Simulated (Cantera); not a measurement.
Charge: 1 mol CO, 0.01 mol NH3, held at 2277 °C and 12000 Torr.

These are equilibrium values from Cantera (NASA tables, ideal gas, pure condensed phases), not measurements of a reactor. Candidate condensed phases: C, C6H6, C7H8, C8H18, H2O; 136 gas species. Equilibrium is a limit: real reactors are often held back by kinetics, nucleation or transport.

Base state: CO 0.980, H2 0.0141, N2 0.00480, H 0.000926, CO2 0.000201, HCN 0.000171, HNC 2.12e-5, H2O 1.83e-5 (mole fractions); condensed: gas only.

### Question
What changes in the equilibrium state with this change: CO replaced by C6H6?

### Answer
| species | before | after |
|---|---|---|
| H2 | 0.0141 | 0.974 |
| C2H2 (acetylene) | 1.27e-5 | 0.0130 |
| H | 0.000926 | 0.00770 |
| CO | 0.980 | 0 |
| CO2 | 0.000201 | 0 |
| C2H4 | 1.75e-9 | 0.000123 |
| CH4 | 1.15e-7 | 0.00210 |
| C(graphite), mol | 0 | 5.91 |
